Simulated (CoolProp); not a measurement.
The fluid at 298.15 K and 0.121 MPa is compressed adiabatically to 0.621 MPa with isentropic efficiency 0.8. The same conditions are run with several fluids, on thermodynamics alone (safety and materials aside).

Computed with CoolProp (reference Helmholtz-energy equation of state of each fluid (R143a: Lemmon and Jacobsen 2000; hydrogen chloride: Thol 2018; propane: Lemmon 2009; n-perfluorobutane: Gao 2022; R1123: Akasaka 2020)).

Problem. Rank R143a, hydrogen chloride, propane, n-perfluorobutane, R1123 by work (kJ/kg), highest first.

Solution. hydrogen chloride (176), propane (122), R1123 (66.6), R143a (63.5), n-perfluorobutane (19.9)

```json
[
 {"fluid": "R143a", "final temperature (K)": "366.3", "final phase": "gas", "final density (kg/m³)": "18.1"},
 {"fluid": "hydrogen chloride", "final temperature (K)": "519.1", "final phase": "gas", "final density (kg/m³)": "5.28"},
 {"fluid": "propane", "final temperature (K)": "369.3", "final phase": "gas", "final density (kg/m³)": "9.40"},
 {"fluid": "n-perfluorobutane", "final temperature (K)": "327.4", "final phase": "two-phase, vapour fraction 0.999", "final density (kg/m³)": "66.6"},
 {"fluid": "R1123", "final temperature (K)": "375.0", "final phase": "gas", "final density (kg/m³)": "16.9"}
]
```
